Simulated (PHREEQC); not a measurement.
# Reverse-osmosis permeate (model solution)

Model water analysis in mg/L, 25 °C, pH 5.86, pe 0.2:

| constituent | mg/L |
|---|---|
| Na | 9.99 |
| K | 0.25 |
| Ca | 8.22 |
| Mg | 1.56 |
| Cl | 2.03 |
| S(6) as SO4 | 22.5 |
| Alkalinity as HCO3 | 27.9 |
| Br | 0.132 |
| Fe(2) | 1.14 |
| Ba | 0.0701 |
| B | 0.0803 |

Valence states are taken as typed.

Equilibrium calculation in PHREEQC: ion-association model, wateq4f.dat.

Each row changes one thing in this solution. This is a speciation only: nothing precipitates in the calculation.

```json
[
 {"case": "as made", "CO2 (mol/kgw)": "0.00136", "HCO3- (mol/kgw)": "0.000457", "SO4-2 (mol/kgw)": "0.000225", "Ca+2 (mol/kgw)": "0.000198", "Mg+2 (mol/kgw)": "6.16e-5", "Fe+2 (mol/kgw)": "1.91e-5", "SI of Barite (BaSO4)": "-0.15", "SI of Siderite (FeCO3)": "-1.73"},
 {"case": "pH from 5.86 to 5.56 at the same alkalinity", "CO2 (mol/kgw)": "0.00272", "HCO3- (mol/kgw)": "0.000458", "SO4-2 (mol/kgw)": "0.000225", "Ca+2 (mol/kgw)": "0.000198", "Mg+2 (mol/kgw)": "6.16e-5", "Fe+2 (mol/kgw)": "1.91e-5", "SI of Barite (BaSO4)": "-0.15", "SI of Siderite (FeCO3)": "-2.03"},
 {"case": "Cl from 2.03 to 6.09 mg/L", "CO2 (mol/kgw)": "0.00136", "HCO3- (mol/kgw)": "0.000457", "SO4-2 (mol/kgw)": "0.000225", "Ca+2 (mol/kgw)": "0.000198", "Mg+2 (mol/kgw)": "6.16e-5", "Fe+2 (mol/kgw)": "1.91e-5", "SI of Barite (BaSO4)": "-0.16", "SI of Siderite (FeCO3)": "-1.73"},
 {"case": "all concentrations times 2 at the same typed pH", "CO2 (mol/kgw)": "0.00266", "HCO3- (mol/kgw)": "0.000908", "SO4-2 (mol/kgw)": "0.000436", "Ca+2 (mol/kgw)": "0.000385", "Mg+2 (mol/kgw)": "0.000120", "Fe+2 (mol/kgw)": "3.64e-5", "SI of Barite (BaSO4)": "+0.36", "SI of Siderite (FeCO3)": "-1.18"},
 {"case": "Ca from 8.22 to 24.7 mg/L", "CO2 (mol/kgw)": "0.00134", "HCO3- (mol/kgw)": "0.000455", "SO4-2 (mol/kgw)": "0.000214", "Ca+2 (mol/kgw)": "0.000597", "Mg+2 (mol/kgw)": "6.18e-5", "Fe+2 (mol/kgw)": "1.92e-5", "SI of Barite (BaSO4)": "-0.20", "SI of Siderite (FeCO3)": "-1.75"}
]
```

Some of these states are supersaturated (in Barite, for instance).
